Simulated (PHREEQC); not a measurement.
3 g of hydrous ferric oxide (600 m²/g; 0.2 weak and 0.005 strong sites per Fe, Dzombak-Morel constants, diffuse double layer) in 1 kg of water with 0.3 mol/kgw of an inert sodium salt and 0.00034 mol NaAsO2, at 25 °C; the pH is set by adding NaOH or the inert anion's acid. No oxygen is let in. No CO2 enters from the air. Precipitation was switched off in this run.

Base run: PHREEQC, ion-association model, wateq4f.dat. Each further column changes one thing. The table gives surface charge σ (C/m²).

```tsv
pH	base	background salt from 0.3 to 0.03 mol/kgw	oxide from 3 to 15 g/kgw
3	0.352	?	0.365
3.67	0.343	?	0.357
4.33	0.318	0.230	0.330
5	0.261	?	0.269
5.67	0.186	0.097	0.191
6.33	0.119	0.056	0.121
7	0.065	0.028	0.066
7.67	0.024	0.009	0.024
8.33	-0.012	-0.005	-0.012
9	-0.051	?	-0.051
9.67	-0.099	?	-0.101
10.33	-0.162	-0.081	-0.166
11	-0.238	-0.136	-0.244
```

### Question
What belongs in the gaps?

### Answer

- 3, background salt from 0.3 to 0.03 mol/kgw: 0.336
- 3.67, background salt from 0.3 to 0.03 mol/kgw: 0.297
- 5, background salt from 0.3 to 0.03 mol/kgw: 0.156
- 9, background salt from 0.3 to 0.03 mol/kgw: -0.021
- 9.67, background salt from 0.3 to 0.03 mol/kgw: -0.045

The oxide is taken as insoluble; below pH 4 it would dissolve.
